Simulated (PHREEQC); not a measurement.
Synthetic water in mg/kgw, 25 °C, pH 6.38, pe 11:

```json
[
 {"constituent": "Na", "mg/kgw": "1.47"},
 {"constituent": "K", "mg/kgw": "2.98"},
 {"constituent": "Ca", "mg/kgw": "9.58"},
 {"constituent": "Mg", "mg/kgw": "0.412"},
 {"constituent": "Cl", "mg/kgw": "1.92"},
 {"constituent": "S(6) as SO4", "mg/kgw": "16.7"},
 {"constituent": "Alkalinity as HCO3", "mg/kgw": "15.9"},
 {"constituent": "Ni", "mg/kgw": "0.13"},
 {"constituent": "Ba", "mg/kgw": "0.386"},
 {"constituent": "Zn", "mg/kgw": "0.0308"},
 {"constituent": "O(0) (dissolved oxygen)", "mg/kgw": "0.00439"}
]
```

Valence states are taken as typed.

Computed with PHREEQC (ion-association model, wateq4f.dat).

Precipitation was switched off in this run.

Task: Estimate the charge-balance error.

Result: charge-balance error 0.1 %.

Task: In which forms is Ba present?

Result: Ba+2 94 %, BaSO4 5.9 % of the Ba.

Examples of supersaturated solids here: Barite. Others may be too. The database's nickel carbonate constants are estimates that later reviews lower a good deal.
